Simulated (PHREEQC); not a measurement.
Dissolve 0.016 mol CaCl2, 0.0047 mol Na2CO3, 0.00022 mol MgSO4 and 0.008 mol AlCl3 per kg of water at 25 °C. Closed to the air; pH follows from the charge balance.

Model: ion-association model, wateq4f.dat, run in PHREEQC.

Task: Give the saturation index SI = log(IAP/K) of Nahcolite (NaHCO3), Magnesite (MgCO3), Gypsum (CaSO4:2H2O), before anything precipitates. Which could form?

Result: Nahcolite -4.91; Magnesite -4.25; Gypsum -2.01. All of them are undersaturated. (pH 5.41.)
